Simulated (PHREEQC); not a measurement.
Synthetic water in mg/L, 30 °C, pH 3.04, pe 11.4:

| constituent | mg/L |
|---|---|
| Na | 306 |
| K | 3.68 |
| Ca | 222 |
| Mg | 20.4 |
| Cl | 357 |
| S(6) as SO4 | 881 |
| Cd | 3.67 |
| O(0) (dissolved oxygen) | 1.12 |
| Mn(2) | 0.436 |
| Pb | 116 |
| Ba | 1.38 |
| Al | 0.277 |

Valence states are taken as typed.

The numbers come from PHREEQC with the ion-association model, phreeqc.dat.

No solid was allowed to form.

Order these S species by the share of S that they hold, largest first: MgSO4, SO4-2, CaSO4, HSO4-, PbSO4.

SO4-2 (73 %), CaSO4 (14 %), HSO4- (4.3 %), MgSO4 (2.9 %), PbSO4 (2.6 %)

The pH is 3.04 and the ionic strength 0.0360 mol/kgw. Examples of supersaturated solids here: Barite, Anglesite. Others may be too. Species that the database lacks are ignored.
